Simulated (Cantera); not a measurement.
An isothermal, constant-pressure homogeneous reactor starts with 0.259 % C2H4, 0.199 % O2, 99.5 % N2, equivalence ratio 3.9, at 1050 K and 760 Torr.

Computed with Cantera and GRI-Mech 3.0 (53 species, 325 reactions). GRI-Mech 3.0 was tuned for natural gas; its chemistry of ethylene as a main component is partial and can be far from experiment.

x: mole fraction; the columns are a selection and need not sum to one.

```
t (s)       x C2H4      x O2     x HO2     x N2O     x HCO     x CH4    x H2O2
--------  --------  --------  --------  --------  --------  --------  --------
8.00e-6    0.00259   0.00199    <1e-12    <1e-12    <1e-12    <1e-12    <1e-12
2.73e-5    0.00259   0.00199    <1e-12    <1e-12    <1e-12    <1e-12    <1e-12
9.32e-5    0.00259   0.00199    <1e-12    <1e-12    <1e-12    <1e-12    <1e-12
0.000318   0.00259   0.00199    <1e-12    <1e-12    <1e-12    <1e-12    <1e-12
0.00109    0.00259   0.00199    <1e-12    <1e-12    <1e-12    <1e-12    <1e-12
0.00371    0.00259   0.00199  1.13e-12    <1e-12    <1e-12    <1e-12    <1e-12
0.0126     0.00259   0.00199  2.33e-10    <1e-12    <1e-12  1.73e-11    <1e-12
0.0432     0.00202   0.00145   2.02e-6  2.46e-10   2.38e-8   6.40e-5   3.13e-7
0.147      0.00138  0.000677   5.34e-7  6.70e-10   3.85e-9  0.000169   2.85e-8
0.503            ?         ?         ?  9.92e-10  6.89e-10         ?         ?
1.72      0.000747   4.61e-5   1.76e-8   1.10e-9  5.81e-11  0.000347  1.88e-10
5.86      0.000601   8.86e-6   1.88e-9   1.03e-9  4.04e-12  0.000377  1.76e-11
20.0      0.000504   1.82e-6  1.57e-10  8.26e-10    <1e-12  0.000385  1.48e-12
```

Complete the blanks.


- 0.503, x C2H4: 0.000997
- 0.503, x O2: 0.000228
- 0.503, x HO2: 1.25e-7
- 0.503, x CH4: 0.000272
- 0.503, x H2O2: 2.51e-9
